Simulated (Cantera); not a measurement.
Input: 1 mol CF4, 0.25 mol F2, 0.083 mol H2, at 2450 °C and 75.0 Torr.

Cantera equilibrium calculation (NASA polynomials, part measured and part estimated; ideal gas, pure solids and liquids). Candidate condensed phases: C, C6H6, C7H8, C8H18; 95 gas species. Gases not in the tables: C2F6 and larger saturated fluorocarbons. The numbers say what is thermodynamically allowed, not how fast it happens.

**Question.** What is the equilibrium state?

**Answer.** 
```json
{
  "x(F)": "0.642",
  "x(CF2)": "0.251",
  "x(HF)": "0.0510",
  "x(CF4)": "0.0371",
  "x(CF3)": "0.0107",
  "x(CF)": "0.00883",
  "x(C2F2)": "1.33e-5",
  "x(F2)": "1.28e-5",
  "x(H)": "1.09e-5",
  "gas_amount": "3.253 mol",
  "log10 activity of C(graphite) (absent)": "-0.65"
}
```
